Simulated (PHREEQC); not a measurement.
H3PO4 is added in steps, without added water, to 1 kg of water holding 0.0033 mol NaHCO3, 0.025 mol Na2HPO4 and 0.0007 mol KCl, at 35 °C. Oxygen is held at 0.21 atm. CO2 from the air is kept out. Solids allowed: Halite, Nahcolite, Natron. Others were left out.

Base run: PHREEQC, ion-association model, wateq4f.dat. Each further column changes one thing. The table gives CO2 (mol/kgw).

| H3PO4 added (mol) | base | 0.011 mol/kgw (NH4)2HPO4 added | NaHCO3 from 0.0033 to 0.033 mol/kgw | NaHCO3 from 0.0033 to 0.00165 mol/kgw | no solid may form |
|---|---|---|---|---|---|
| 0 | 8.45e-6 | 4.28e-5 | 0.000275 | 3.02e-6 | 8.45e-6 |
| 0.002925 | 0.000171 | 0.000138 | 0.00142 | 8.63e-5 | 0.000171 |
| 0.006825 | 0.000432 | 0.000311 | 0.00328 | 0.000220 | 0.000432 |
| 0.00975 | 0.000660 | 0.000458 | 0.00473 | 0.000339 | 0.000660 |
| 0.01268 | 0.000922 | 0.000620 | 0.00622 | 0.000477 | 0.000922 |
| 0.01657 | 0.00134 | 0.000863 | 0.00828 | 0.000701 | 0.00134 |
| 0.0195 | 0.00171 | 0.00107 | 0.00985 | 0.000909 | 0.00171 |
| 0.02243 | 0.00215 | 0.00129 | 0.0115 | 0.00116 | 0.00215 |
| 0.02633 | 0.00286 | 0.00164 | 0.0137 | 0.00159 | 0.00286 |
| 0.02925 | 0.00328 | 0.00194 | 0.0153 | 0.00165 | 0.00328 |
| 0.03218 | 0.00330 | 0.00227 | 0.0170 | 0.00165 | 0.00330 |
| 0.03608 | 0.00330 | 0.00279 | 0.0193 | 0.00165 | 0.00330 |
| 0.039 | 0.00330 | 0.00321 | 0.0211 | 0.00165 | 0.00330 |

H3PO4, which wateq4f.dat lacks, is added to it with the constant of phreeqc.dat.
